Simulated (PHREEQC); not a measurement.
PHREEQC input (Pitzer model, pitzer.dat):

```
SOLUTION 1
  temp 25
  units mol/kgw
  pH 7 charge
  K 2.9
  B 0.092
  Na 0.046
  C(4) 1 CO2(g) -3.4
END
```

Output (species under 1e-10 mol/kgw left out):

```
Initial solution 1.

-----------------------------Solution composition------------------------------

	Elements           Molality       Moles

	B                 9.200e-02   9.200e-02
	C(4)              1.576e+00   1.576e+00  Equilibrium with CO2(g)
	K                 2.900e+00   2.900e+00
	Na                4.600e-02   4.600e-02

----------------------------Description of solution----------------------------

                                       pH  =  10.384      Charge balance
                                       pe  =   4.000
    Specific Conductance (µS/cm,  25°C)  = 119229
                        Density (g/cm³)  =   1.15402
                               Volume (L)  =   1.05402
                        Activity of water  =   0.932
                 Ionic strength (mol/kgw)  =   4.233e+00
                       Mass of water (kg)  =   1.000e+00
                 Total alkalinity (eq/kg)  =   2.946e+00
                       Total CO2 (mol/kg)  =   1.576e+00
                       Temperature (°C)  =  25.00
                  Electrical balance (eq)  =  -7.674e-12
 Percent error, 100*(Cat-|An|)/(Cat+|An|)  =  -0.00
                               Iterations  =  19
                         Gamma iterations  =   5
                      Osmotic coefficient  =   0.84640
                         Density of water  =   0.99704
                                  Total H  = 1.116561e+02
                                  Total O  = 6.059066e+01

----------------------------Distribution of species----------------------------

                                                    MacInnes  MacInnes
                                MacInnes       Log       Log       Log    mole V
   Species          Molality    Activity  Molality  Activity     Gamma  cm³/mol

   OH-             1.716e-04   2.283e-04    -3.765    -3.642     0.124      2.42
   H+              1.954e-10   4.133e-11    -9.709   -10.384    -0.675      0.00
   H2O             5.551e+01   9.321e-01     1.744    -0.031     0.000     18.07
B             9.200e-02
   B(OH)4-         8.239e-02   4.327e-02    -1.084    -1.364    -0.280     (0)
   B(OH)3          7.559e-03   3.326e-03    -2.122    -2.478    -0.357     39.23
   B4O5(OH)4-2     3.809e-04   6.499e-06    -3.419    -5.187    -1.768     (0)
   B3O3(OH)4-      1.770e-04   3.038e-05    -3.752    -4.517    -0.765     (0)
C(4)          1.576e+00
   CO3-2           1.287e+00   1.542e-01     0.109    -0.812    -0.921      6.28
   HCO3-           2.891e-01   1.392e-01    -0.539    -0.856    -0.317     33.66
   CO2             9.999e-06   1.355e-05    -5.000    -4.868     0.132     34.43
K             2.900e+00
   K+              2.900e+00   1.339e+00     0.462     0.127    -0.336     11.35
Na            4.600e-02
   Na+             4.600e-02   1.466e-02    -1.337    -1.834    -0.497      0.83

------------------------------Saturation indices-------------------------------

  Phase               SI** log IAP   log K(298 K,   1 atm)

  Borax            -5.43      7.03   12.46  Na2(B4O5(OH)4):8H2O
  Boric_acid,s     -2.45     -2.48   -0.03  B(OH)3
  CO2(g)           -3.40     -4.87   -1.47  CO2	 Pressure   0.0 atm, phi 1.000
  H2O(g)           -1.53     -0.03    1.50  H2O
  K2B4O7:4H2O      -2.77     11.14   13.91  K2B4O7:4H2O
  Kalicinite       -1.13    -11.07   -9.94  KHCO3
  KB5O8:4H2O       -6.46     -1.79    4.67  KB5O8:4H2O
  NaB5O8:5H2O      -9.67     -3.78    5.89  NaB5O8:5H2O
  NaBO2:4H2O       -3.59      5.98    9.57  NaBO2:4H2O
  Nahcolite        -2.29    -13.03  -10.74  NaHCO3
  Natron           -3.96     -4.79   -0.82  Na2CO3:10H2O
  Trona            -6.19    -17.57  -11.38  Na3H(CO3)2:2H2O

**For a gas, SI = log10(fugacity). Fugacity = pressure * phi / 1 atm.
  For ideal gases, phi = 1.
```

No solid was allowed to form. In brines, pH and single-ion activities rest on the MacInnes convention. Rows of some solids may be left out of the saturation table. The pe isn't typed and stays at its default of 4, so the indices of metals, sulfur and redox gases mean little.
